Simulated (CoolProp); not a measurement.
A single-stage vapour-compression cycle with isopentane: evaporating at 250.15 K (dew point), condensing at 271.15 K (bubble point), superheat 0 K, subcooling 8 K, compressor efficiency 0.8, no pressure losses. Each further row changes one setting.

Computed with CoolProp (reference Helmholtz-energy equation of state, Lemmon 2006). It is a short technical equation, of lower accuracy than the large ones.

```csv
case,cooling COP,pressure ratio,discharge temperature (K),refrigerating effect (kJ/kg),volumetric capacity (kJ/m³)
as stated,9.37,2.76,276.3,352,141
evaporating temperature 255.15 K,12.7,2.13,274.7,359,184
condensing temperature 266.15 K,12.5,2.20,270.5,363,146
subcooling 13 K,9.64,2.76,276.3,363,146
superheat 10 K,9.37,2.76,286.4,367,141
compressor efficiency 0.7,8.20,2.76,279.7,352,141
```
